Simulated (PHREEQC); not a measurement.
Consider water at 22 °C and 300 atm with 0.0088 mol/kgw NaCl, 0.21 mol/kgw FeCl2 and 9.6e-06 mol/kgw H4SiO4. Closed to the air; pH follows from the charge balance.

All values are PHREEQC results (ion-association model, phreeqc.dat), not measurements.

Problem. Give the saturation index SI = log(IAP/K) of Quartz (SiO2), Chalcedony (SiO2), Halite (NaCl), before anything precipitates. Which could form?

Solution. Quartz -0.95; Chalcedony -1.39; Halite -4.39. All of them are undersaturated. (pH 5.45.)

Under pressure, the constants of complexes without a molar volume in the database are unreliable.
